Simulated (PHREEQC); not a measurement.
PHREEQC input (Pitzer model, pitzer.dat):

```
SOLUTION 1
  temp 25
  units mol/kgw
  pH 7 charge
  Cl 3.71
  K 0.93
  Ca 1.2
  Mg 0.19
END
```

Output (species under 1e-08 mol/kgw left out):

```
Initial solution 1.

-----------------------------Solution composition------------------------------

	Elements           Molality       Moles

	Ca                1.200e+00   1.200e+00
	Cl                3.710e+00   3.710e+00
	K                 9.300e-01   9.300e-01
	Mg                1.900e-01   1.900e-01

----------------------------Description of solution----------------------------

                                       pH  =   5.949      Charge balance
                                       pe  =   4.000
    Specific Conductance (µS/cm,  25°C)  = 147117
                        Density (g/cm³)  =   1.14407
                               Volume (L)  =   1.06690
                        Activity of water  =   0.880
                 Ionic strength (mol/kgw)  =   5.100e+00
                       Mass of water (kg)  =   1.000e+00
                 Total alkalinity (eq/kg)  =  -1.198e-16
                       Temperature (°C)  =  25.00
                  Electrical balance (eq)  =  -9.123e-15
 Percent error, 100*(Cat-|An|)/(Cat+|An|)  =  -0.00
                               Iterations  =  11
                         Gamma iterations  =   5
                      Osmotic coefficient  =   1.17662
                         Density of water  =   0.99704
                                  Total H  = 1.110124e+02
                                  Total O  = 5.550622e+01

----------------------------Distribution of species----------------------------

                                                    MacInnes  MacInnes
                                MacInnes       Log       Log       Log    mole V
   Species          Molality    Activity  Molality  Activity     Gamma  cm³/mol

   H+              4.300e-07   1.125e-06    -6.367    -5.949     0.418      0.00
   OH-             1.079e-07   7.916e-09    -6.967    -8.102    -1.134      3.55
   H2O             5.551e+01   8.800e-01     1.744    -0.056     0.000     18.07
Ca            1.200e+00
   Ca+2            1.200e+00   8.565e-01     0.079    -0.067    -0.146    -14.63
Cl            3.710e+00
   Cl-             3.710e+00   2.206e+00     0.569     0.344    -0.226     19.95
K             9.300e-01
   K+              9.300e-01   6.433e-01    -0.032    -0.192    -0.160     11.73
Mg            1.900e-01
   Mg+2            1.900e-01   1.942e-01    -0.721    -0.712     0.010    -18.17
   MgOH+           3.222e-07   2.358e-07    -6.492    -6.627    -0.135     (0)

------------------------------Saturation indices-------------------------------

  Phase               SI** log IAP   log K(298 K,   1 atm)

  Bischofite       -4.95     -0.36    4.59  MgCl2:6H2O
  Brucite          -6.03    -16.91  -10.88  Mg(OH)2
  Carnallite       -4.63     -0.21    4.42  KMgCl3:6H2O
  H2O(g)           -1.56     -0.06    1.50  H2O
  MgCl2_2H2O      -14.69     -0.14   14.56  MgCl2:2H2O
  MgCl2_4H2O       -7.22     -0.25    6.98  MgCl2:4H2O
  Portlandite     -11.08    -16.27   -5.19  Ca(OH)2
  Sylvite          -0.75      0.15    0.90  KCl

**For a gas, SI = log10(fugacity). Fugacity = pressure * phi / 1 atm.
  For ideal gases, phi = 1.
```

No solid was allowed to form. Complexes and solids missing from the database can't appear. Rows of some solids may be left out of the saturation table. The pe isn't typed and stays at its default of 4, so the indices of metals, sulfur and redox gases mean little.
